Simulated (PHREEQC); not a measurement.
Part of a PHREEQC output (ion-association model, wateq4f.dat) (species under 1e-09 mol/kgw left out):

```
Initial solution 1.

-----------------------------Solution composition------------------------------

	Elements           Molality       Moles

	Cl                7.200e-03   7.200e-03
	F                 1.894e-01   1.894e-01
	N(-3)             6.280e-02   6.280e-02
	Si                9.400e-03   9.400e-03

----------------------------Description of solution----------------------------

                                       pH  =   2.747      Charge balance
                                       pe  =   4.000
                        Activity of water  =   0.997
                 Ionic strength (mol/kgw)  =   7.434e-02
                       Mass of water (kg)  =   1.000e+00
                 Total alkalinity (eq/kg)  =  -1.338e-01
                       Temperature (°C)  =  25.00
                  Electrical balance (eq)  =   7.353e-11
 Percent error, 100*(Cat-|An|)/(Cat+|An|)  =   0.00
                               Iterations  =  10
                                  Total H  = 1.113598e+02
                                  Total O  = 5.550622e+01

----------------------------Distribution of species----------------------------

                                               Log       Log       Log    mole V
   Species          Molality    Activity  Molality  Activity     Gamma  cm³/mol

   H+              2.136e-03   1.789e-03    -2.670    -2.747    -0.077      0.00
   H2O             5.551e+01   9.967e-01     1.744    -0.001     0.000     18.07
Cl            7.200e-03
   Cl-             7.200e-03   5.657e-03    -2.143    -2.247    -0.105     (0)
F             1.894e-01
   HF              6.432e-02   6.543e-02    -1.192    -1.184     0.007     (0)
   F-              3.112e-02   2.439e-02    -1.507    -1.613    -0.106     (0)
   H2F2            1.097e-02   1.116e-02    -1.960    -1.952     0.007     (0)
   SiF6-2          9.400e-03   3.881e-03    -2.027    -2.411    -0.384     (0)
   HF2-            7.813e-03   6.123e-03    -2.107    -2.213    -0.106     (0)
N(-3)         6.280e-02
   NH4+            6.280e-02   5.013e-02    -1.202    -1.300    -0.098     (0)
   NH3             1.597e-08   1.597e-08    -7.797    -7.797     0.000     (0)
Si            9.400e-03
   SiF6-2          9.400e-03   3.881e-03    -2.027    -2.411    -0.384     (0)

------------------------------Saturation indices-------------------------------

  Phase               SI** log IAP   log K(298 K,   1 atm)

  Chalcedony       -8.38    -11.93   -3.55  SiO2
  Cristobalite     -8.34    -11.93   -3.59  SiO2
  H2(g)           -13.49    -16.64   -3.15  H2
  H2O(g)           -1.51     -0.00    1.51  H2O
  NH3(g)           -9.57     -7.80    1.77  NH3
  O2(g)           -56.20    -59.09   -2.89  O2
  Quartz           -7.95    -11.93   -3.98  SiO2
  Silicagel        -8.91    -11.93   -3.02  SiO2
  SiO2(a)          -9.22    -11.93   -2.71  SiO2

**For a gas, SI = log10(fugacity). Fugacity = pressure * phi / 1 atm.
  For ideal gases, phi = 1.
```

Q: What share of the F does its main species hold, and what mean charge does dissolved F carry?

A: HF holds 34 % of the F; over all its species the charge per F is -0.30.

Precipitation was switched off in this run. wateq4f.dat counts part of the HF as a dimer, H2F2, which phreeqc.dat doesn't know; its constant is uncertain. SiF6-2 is the database's only silicon fluoride. Rows of some solids may be left out of the saturation table. The pe isn't typed and stays at its default of 4, so the indices of metals, sulfur and redox gases mean little.
